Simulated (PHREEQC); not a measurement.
0.074 g of hydrous ferric oxide (600 m²/g; 0.2 weak and 0.005 strong sites per Fe, Dzombak-Morel constants, diffuse double layer) in 1 kg of water with 0.05 mol/kgw of an inert sodium salt and 0.0031 mmol/kgw MnCl2 and 0.00076 mmol/kgw NaAsO2, at 25 °C; the pH is set by adding NaOH or the inert anion's acid. The system is closed to oxygen. CO2 from the air is kept out. Precipitation was switched off in this run.

Model: ion-association model, wateq4f.dat, run in PHREEQC.

```json
[
 {"pH": "3", "Mn sorbed (%)": "0.0", "As sorbed (%)": "60.6", "surface charge σ (C/m²)": "0.356", "surface potential ψ (mV)": "169"},
 {"pH": "3.38", "Mn sorbed (%)": "0.0", "As sorbed (%)": "76.7", "surface charge σ (C/m²)": "0.341", "surface potential ψ (mV)": "167"},
 {"pH": "3.75", "Mn sorbed (%)": "0.0", "As sorbed (%)": "86.0", "surface charge σ (C/m²)": "0.316", "surface potential ψ (mV)": "…"},
 {"pH": "4.12", "Mn sorbed (%)": "0.0", "As sorbed (%)": "91.1", "surface charge σ (C/m²)": "0.281", "surface potential ψ (mV)": "157"},
 {"pH": "4.5", "Mn sorbed (%)": "0.0", "As sorbed (%)": "93.7", "surface charge σ (C/m²)": "0.238", "surface potential ψ (mV)": "149"},
 {"pH": "4.88", "Mn sorbed (%)": "0.0", "As sorbed (%)": "95.2", "surface charge σ (C/m²)": "…", "surface potential ψ (mV)": "…"},
 {"pH": "5.25", "Mn sorbed (%)": "0.1", "As sorbed (%)": "96.0", "surface charge σ (C/m²)": "0.154", "surface potential ψ (mV)": "127"},
 {"pH": "5.62", "Mn sorbed (%)": "0.3", "As sorbed (%)": "96.4", "surface charge σ (C/m²)": "0.119", "surface potential ψ (mV)": "114"},
 {"pH": "6.38", "Mn sorbed (%)": "5.0", "As sorbed (%)": "96.9", "surface charge σ (C/m²)": "0.064", "surface potential ψ (mV)": "84"},
 {"pH": "6.75", "Mn sorbed (%)": "…", "As sorbed (%)": "97.0", "surface charge σ (C/m²)": "0.045", "surface potential ψ (mV)": "67"},
 {"pH": "7.12", "Mn sorbed (%)": "…", "As sorbed (%)": "97.0", "surface charge σ (C/m²)": "0.030", "surface potential ψ (mV)": "50"},
 {"pH": "7.5", "Mn sorbed (%)": "73.9", "As sorbed (%)": "97.0", "surface charge σ (C/m²)": "0.018", "surface potential ψ (mV)": "32"},
 {"pH": "7.88", "Mn sorbed (%)": "91.7", "As sorbed (%)": "96.9", "surface charge σ (C/m²)": "…", "surface potential ψ (mV)": "13"},
 {"pH": "8.25", "Mn sorbed (%)": "98.0", "As sorbed (%)": "96.6", "surface charge σ (C/m²)": "-0.003", "surface potential ψ (mV)": "-5"},
 {"pH": "8.62", "Mn sorbed (%)": "99.6", "As sorbed (%)": "96.0", "surface charge σ (C/m²)": "-0.013", "surface potential ψ (mV)": "-24"},
 {"pH": "9", "Mn sorbed (%)": "99.9", "As sorbed (%)": "94.6", "surface charge σ (C/m²)": "-0.025", "surface potential ψ (mV)": "-43"}
]
```

Q: Fill in the missing entries.

A: 
- 3.75, surface potential ψ (mV): 163
- 4.88, surface charge σ (C/m²): 0.194
- 4.88, surface potential ψ (mV): 139
- 6.75, Mn sorbed (%): 18.0
- 7.12, Mn sorbed (%): 44.5
- 7.88, surface charge σ (C/m²): 0.007

The oxide is taken as insoluble; below pH 4 it would dissolve.
